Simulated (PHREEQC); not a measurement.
Predominance of As at 25 °C: total As 4e-05 mol/kgw, Br 0.0013, in an inert sodium salt; pH is set by adding NaOH or an inert acid, and the ionic strength runs from 0.0050 to 0.14 mol/kgw over the map. No CO2 enters from the air. The second axis is pe, inside the stability field of water, with full redox equilibrium. Only these solids could form: Arsenolite, As_native.  Each point names the form that holds most of the As.

Model: ion-association model, wateq4f.dat, run in PHREEQC.

Problem. At pe = 7, how does the predominant form change with pH (grid from 1 to 13, step 1)?

Solution. H3AsO3 (aq) at pH 1 to 2; H2AsO4- at pH 3 to 7; HAsO4-2 at pH 8 to 11; AsO4-3 at pH 12 to 13.

Problem. At pe = 8, how does the predominant form change with pH (grid from 1 to 12, step 1)?

Solution. H3AsO3 (aq) at pH 1; H3AsO4 (aq) at pH 2; H2AsO4- at pH 3 to 7; HAsO4-2 at pH 8 to 11; AsO4-3 at pH 12.

Phases and species missing from the database can't appear, and slow reactions may keep a real system off this map.  Bromine and chlorine redox is not in the database.
